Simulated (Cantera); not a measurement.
Charge: 1 mol acetone, 1.9 mol CO₂, 11 mol H₂, held at 1700 K and 10.0 mbar.

Cantera equilibrium calculation (NASA polynomials, part measured and part estimated; ideal gas, pure solids and liquids). Candidate condensed phases: C, C₆H₆, C₇H₈, C₈H₁₈, H₂O; 110 gas species. The feed counts by its element totals alone. The numbers say what is thermodynamically allowed, not how fast it happens.

Base state: H₂ 0.744, CO 0.255, H 0.00127, C₂H₂ (acetylene) 5.46e-5 (mole fractions); condensed: C(graphite).

Problem. What changes in the equilibrium state with this change: temperature from 1700 K to 2825 K?

Solution. 
```csv
species,before,after
H,0.00127,0.497
H₂,0.744,0.310
CO,0.255,0.192
C,<1e-9,0.000291
C₂H,<1e-9,0.000269
C₃,<1e-9,0.000164
"C(graphite), mol",0.0978,0
```

Problem. What changes in the equilibrium state with this change: pressure from 10.0 mbar to 2.10 bar?

Solution. 
```json
[
 {"species": "H₂", "before": "0.744", "after": "0.743"},
 {"species": "CO", "before": "0.255", "after": "0.255"},
 {"species": "CH₄", "before": "6.06e-6", "after": "0.00127"},
 {"species": "H", "before": "0.00127", "after": "8.76e-5"},
 {"species": "CO₂", "before": "9.19e-8", "after": "1.93e-5"},
 {"species": "H₂O", "before": "9.15e-7", "after": "0.000192"},
 {"species": "C₂H₂ (acetylene)", "before": "5.46e-5", "after": "5.45e-5"},
 {"species": "C(graphite), mol", "before": "0.0978", "after": "0.0779"}
]
```
